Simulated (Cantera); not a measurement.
Feed: 1 mol SiC, 1.1 mol H2O, 14 mol N2.

Equilibrium computed with Cantera from the NASA thermochemical tables; the gas is ideal and each condensed phase is pure. Candidate condensed phases: C, C6H6, C7H8, C8H18, H2O, Si, SiC, SiO2, Si2N2O, Si3N4; 151 gas species. N2 is the only nitrogen source here; it is nearly inert below about 1500 K, so the nitride shown seldom forms there in practice. Mutual solubility and eutectic melting of coexisting phases are not modelled. The tables hold silica as quartz up to 1696 K and as liquid above; real silica turns to tridymite and cristobalite and melts near 1996 K. Gases not in the tables: Si(OH)4. The numbers say what is thermodynamically allowed, not how fast it happens.

### Question
What condenses at these points (T in °C, P in Pa): (1402, 320); (1152, 0.10); (1102, 63); (1002, 13); (1402, 7900); (952, 200000); (1152, 320)?

### Answer
```tsv
T (°C)	P in Pa	condensed phases	Si condensed (%)
1402	320	SiC + Si2N2O	60.0
1152	0.10	SiC	44.8
1102	63	SiC + Si2N2O	99.9
1002	13	C + Si2N2O	100.0
1402	7900	SiC + Si2N2O	99.4
952	200000	C + SiO2 + Si2N2O	100.0
1152	320	C + Si2N2O	99.9
```
